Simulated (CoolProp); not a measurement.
A single-stage vapour-compression cycle with the fluid: evaporating at 327.15 K (dew point), condensing at 349.15 K (bubble point), superheat 5 K, subcooling 5 K, compressor efficiency 0.8, no pressure losses. The same conditions are run with several fluids, on thermodynamics alone (safety and materials aside).

Values from CoolProp's reference Helmholtz-energy equation of state of each fluid (trans-2-butene: Lemmon 2005; diethyl ether: Thol 2014; R236FA: Pan 2012; R365MFC: Lemmon 2016; c-C4F8 (RC318): Platzer 1990; R1234ze(Z): Akasaka 2019). The equations of Platzer and Polt are older, rougher fits.

```csv
fluid,cooling COP,pressure ratio,discharge temperature (K),refrigerating effect (kJ/kg),volumetric capacity (kJ/m³)
trans-2-butene,11.0,1.70,354.7,314,3890
diethyl ether,11.2,1.87,351.1,307,1710
R236FA,…,1.75,351.6,109,…
R365MFC,11.2,1.94,349.1,162,1500
c-C4F8 (RC318),10.1,1.71,349.1,…,4630
R1234ze(Z),11.0,…,355.5,168,3470
```

**Question.** Complete the blanks.

**Answer.** 
- R236FA, cooling COP: 10.5
- R236FA, volumetric capacity (kJ/m³): 4650
- c-C4F8 (RC318), refrigerating effect (kJ/kg): 73.4
- R1234ze(Z), pressure ratio: 1.78

The compression ends wet for: R365MFC; c-C4F8 (RC318).
